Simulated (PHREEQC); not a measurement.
City or well water

A made-up water analysis in mg/kgw, 20 °C, pH 6.98, pe 8:

| constituent | mg/kgw |
|---|---|
| Na | 52.4 |
| K | 10.4 |
| Ca | 82.3 |
| Mg | 7.61 |
| Cl | 11.5 |
| S(6) as SO4 | 163 |
| Alkalinity as HCO3 | 209 |
| Zn | 0.0639 |
| Cu(2) | 8.05 |

Valence states are taken as typed.

The numbers come from PHREEQC with the ion-association model, wateq4f.dat.

Question: Give the saturation index SI = log(IAP/K) of Nahcolite (NaHCO3), Chalcanthite (CuSO4:5H2O), Magnesite (MgCO3), Zincite(c) (ZnO), before anything precipitates. Which could form?

Answer: Nahcolite -4.64; Chalcanthite -5.32; Magnesite -1.72; Zincite(c) -3.83. All of them are undersaturated. (pH 6.98.)

The database's constant for dissolved Cu(OH)2 is higher than later reviews accept. The database's zinc carbonate complexes are estimates, stronger than later reviews accept.

A positive SI says that a solid can form, not how fast.
